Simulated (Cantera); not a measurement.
# Formation from one mole of Cl2

Source: NASA polynomial tables (part measured, part estimated), evaluated in Cantera. Values are per mole of reaction as written; species without (g) are pure solids or liquids, kept so even where they would boil at 1 bar.

0.6667 Fe + Cl2(g) = 0.6667 FeCl3(g)

| T (K) | ΔH° (kJ) | ΔS° (J/K) | ΔG° (kJ) | log10 K | condensed phases |
|---|---|---|---|---|---|
| 350 | -168.7 | -11.7 | -164.6 | 24.57 | Fe(α) |
| 550 | -169.0 | -12.3 | -162.2 | 15.41 | Fe(α) |
| 750 | -169.8 | -13.5 | -159.7 | 11.12 | Fe(α) |
| 950 | -171.6 | -15.6 | -156.8 | 8.62 | Fe(α) |
| 1150 | -175.3 | -19.1 | -153.3 | 6.96 | Fe(α) |
| 1350 | -177.0 | -20.6 | -149.3 | 5.78 | Fe(γ) |

2 K + Cl2(g) = 2 KCl

```json
[
 {"T (K)": "350", "ΔH° (kJ)": "-877.7", "ΔS° (J/K)": "-199.9", "ΔG° (kJ)": "-807.7", "log10 K": "120.54", "condensed phases": "K(l), KCl(s)"},
 {"T (K)": "550", "ΔH° (kJ)": "-875.7", "ΔS° (J/K)": "-195.6", "ΔG° (kJ)": "-768.1", "log10 K": "72.95", "condensed phases": "K(l), KCl(s)"},
 {"T (K)": "750", "ΔH° (kJ)": "-872.1", "ΔS° (J/K)": "-190.2", "ΔG° (kJ)": "-729.5", "log10 K": "50.81", "condensed phases": "K(l), KCl(s)"},
 {"T (K)": "950", "ΔH° (kJ)": "-867.0", "ΔS° (J/K)": "-184.1", "ΔG° (kJ)": "-692.1", "log10 K": "38.05", "condensed phases": "K(l), KCl(s)"},
 {"T (K)": "1150", "ΔH° (kJ)": "-806.2", "ΔS° (J/K)": "-126.0", "ΔG° (kJ)": "-661.3", "log10 K": "30.04", "condensed phases": "K(l), KCl(l)"},
 {"T (K)": "1350", "ΔH° (kJ)": "-797.7", "ΔS° (J/K)": "-119.2", "ΔG° (kJ)": "-636.8", "log10 K": "24.64", "condensed phases": "K(l), KCl(l)"}
]
```

0.6667 Al + Cl2(g) = 0.3333 Al2Cl6(g)

| T (K) | ΔH° (kJ) | ΔS° (J/K) | ΔG° (kJ) | log10 K | condensed phases |
|---|---|---|---|---|---|
| 350 | -431.8 | -83.1 | -402.7 | 60.09 | Al(s) |
| 550 | -431.1 | -81.5 | -386.2 | 36.68 | Al(s) |
| 750 | -430.4 | -80.5 | -370.0 | 25.77 | Al(s) |
| 950 | -437.3 | -87.9 | -353.8 | 19.45 | Al(l) |
| 1150 | -437.0 | -87.6 | -336.3 | 15.27 | Al(l) |
| 1350 | -436.7 | -87.3 | -318.8 | 12.33 | Al(l) |

0.6667 B + Cl2(g) = 0.6667 BCl3(g)

| T (K) | ΔH° (kJ) | ΔS° (J/K) | ΔG° (kJ) | log10 K |
|---|---|---|---|---|
| 350 | -268.6 | -33.5 | -256.9 | 38.34 |
| 550 | -268.7 | -33.6 | -250.2 | 23.76 |
| 750 | -268.8 | -33.7 | -243.5 | 16.96 |
| 950 | -268.9 | -33.9 | -236.7 | 13.01 |
| 1150 | -269.1 | -34.1 | -229.9 | 10.44 |
| 1350 | -269.3 | -34.2 | -223.1 | 8.63 |
